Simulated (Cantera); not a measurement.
A closed system holds: 1 mol SiC, a varied amount of O2, 54 mol N2, equilibrated at 1 atm.

Cantera equilibrium calculation (NASA polynomials, part measured and part estimated; ideal gas, pure solids and liquids). Candidate condensed phases: C, Si, SiC, SiO2, Si2N2O, Si3N4; 34 gas species. N2 is the only nitrogen source here; it is nearly inert below about 1500 K, so the nitride shown seldom forms there in practice. Mutual solubility and eutectic melting of coexisting phases are not modelled. The numbers say what is thermodynamically allowed, not how fast it happens.

Stable condensed phases, one row left out:

```
T in K \ n(O2) in mol
         0.018 0.024 0.031  0.04 0.051 0.066 0.086  0.11  0.14  0.19
   2098      A     A     A     A     A     B     B     B     B     B
   1998      B     B     B     B     B     B     B     B     B     B
   1798      B     B     B     B     B     B     B     C     C     D
   1698      E     E     E     E     F     F     F     F     F     F
   1598      F     F     F     F     F     F     F     F     F     F
   1498      F     F     F     F     F     F     F     F     F     F
   1398      F     F     F     F     F     F     F     F     F     F
   1298      F     F     F     F     F     F     F     F     F     F
   1198      F     F     F     F     F     F     F     F     F     F
   1098      F     F     F     F     F     F     F     F     F     F
    998      F     F     F     F     F     F     F     F     F     F
```

A: SiC; B: SiC + Si3N4; C: SiC + Si2N2O + Si3N4; D: SiC + Si2N2O; E: C + Si3N4; F: C + Si2N2O + Si3N4.

Task: Give the row for 1898 K.

Result: 0.018: SiC + Si3N4; 0.024: SiC + Si3N4; 0.031: SiC + Si3N4; 0.04: SiC + Si3N4; 0.051: SiC + Si3N4; 0.066: SiC + Si3N4; 0.086: SiC + Si3N4; 0.11: SiC + Si3N4; 0.14: SiC + Si3N4; 0.19: SiC + Si3N4.
